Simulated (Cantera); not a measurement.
An isothermal, constant-pressure homogeneous reactor starts with C2H4 : O2 : N2 = 0.0023 : 0.0021 : 1 (molar parts), equivalence ratio 3.3, at 1623 K and 1.00 bar. Integrator tolerance rtol = 1e-08.

Detailed kinetics in Cantera: GRI-Mech 3.0 (53 species, 325 reactions). GRI-Mech 3.0 was tuned for natural gas; its chemistry of ethylene as a main component is partial and can be far from experiment.

Problem. What does this change do: O2 0.0021 to 0.01 parts?

Solution. 
```json
[
 {"quantity": "x(C2H4) at 10.0 s", "before": "2.28e-7 (gas-phase equilibrium 2.08e-10)", "after": "<1e-12 (gas-phase equilibrium <1e-12)"},
 {"quantity": "x(O2) at 10.0 s", "before": "1.52e-12 (gas-phase equilibrium <1e-12)", "after": "0.00305 (gas-phase equilibrium 0.00292)"},
 {"quantity": "x(CH4) at 10.0 s", "before": "5.18e-5 (gas-phase equilibrium 5.21e-8)", "after": "<1e-12 (gas-phase equilibrium <1e-12)"},
 {"quantity": "x(H2O) at 10.0 s", "before": "0.000719 (gas-phase equilibrium 7.28e-9)", "after": "0.00454 (gas-phase equilibrium 0.00454)"},
 {"quantity": "x(NO) at 10.0 s", "before": "1.43e-6 (gas-phase equilibrium <1e-12)", "after": "1.67e-5 (gas-phase equilibrium 0.000283)"},
 {"quantity": "x(CH2) at 10.0 s", "before": "1.99e-9 (gas-phase equilibrium 1.12e-12)", "after": "<1e-12 (gas-phase equilibrium <1e-12)"},
 {"quantity": "x(C2H6) at 10.0 s", "before": "4.48e-9 (gas-phase equilibrium <1e-12)", "after": "<1e-12 (gas-phase equilibrium <1e-12)"}
]
```
